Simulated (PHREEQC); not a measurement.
Part of a PHREEQC output (ion-association model, wateq4f.dat) (species under 1e-09 mol/kgw left out):

```
Initial solution 1.

-----------------------------Solution composition------------------------------

	Elements           Molality       Moles

	As(5)             2.800e-03   2.800e-03
	Cl                8.000e-04   8.000e-04
	Fe(2)             4.000e-04   4.000e-04

----------------------------Description of solution----------------------------

                                       pH  =   2.708      Charge balance
                                       pe  =   4.000
                        Activity of water  =   1.000
                 Ionic strength (mol/kgw)  =   3.274e-03
                       Mass of water (kg)  =   1.000e+00
                 Total alkalinity (eq/kg)  =  -2.800e-03
                       Temperature (°C)  =  20.00
                  Electrical balance (eq)  =   7.318e-17
 Percent error, 100*(Cat-|An|)/(Cat+|An|)  =   0.00
                               Iterations  =  10
                                  Total H  = 1.110208e+02
                                  Total O  = 5.551742e+01

----------------------------Distribution of species----------------------------

                                               Log       Log       Log    mole V
   Species          Molality    Activity  Molality  Activity     Gamma  cm³/mol

   H+              2.074e-03   1.960e-03    -2.683    -2.708    -0.025      0.00
   H2O             5.551e+01   9.999e-01     1.744    -0.000     0.000     18.05
As(5)         2.800e-03
   H2AsO4-         2.074e-03   1.950e-03    -2.683    -2.710    -0.027     (0)
   H3AsO4          7.256e-04   7.262e-04    -3.139    -3.139     0.000     (0)
   HAsO4-2         8.624e-08   6.733e-08    -7.064    -7.172    -0.108     (0)
Cl            8.000e-04
   Cl-             7.997e-04   7.513e-04    -3.097    -3.124    -0.027     (0)
   FeCl+           3.466e-07   3.262e-07    -6.460    -6.487    -0.026     (0)
Fe(2)         4.000e-04
   Fe+2            3.997e-04   3.145e-04    -3.398    -3.502    -0.104     (0)
   FeCl+           3.466e-07   3.262e-07    -6.460    -6.487    -0.026     (0)

------------------------------Saturation indices-------------------------------

  Phase               SI** log IAP   log K(293 K,   1 atm)

  As2O5(cr)       -14.60     -6.28    8.32  As2O5
  H2(g)           -13.42    -16.54   -3.13  H2
  H2O(g)           -1.64     -0.00    1.64  H2O
  O2(g)           -58.08    -60.93   -2.85  O2

**For a gas, SI = log10(fugacity). Fugacity = pressure * phi / 1 atm.
  For ideal gases, phi = 1.
```

What share of the As does its main species hold, and what mean charge does dissolved As carry?

H2AsO4- holds 74 % of the As; over all its species the charge per As is -0.74.

Precipitation was switched off in this run. Rows of some solids may be left out of the saturation table. The pe isn't typed and stays at its default of 4, so the indices of metals, sulfur and redox gases mean little.
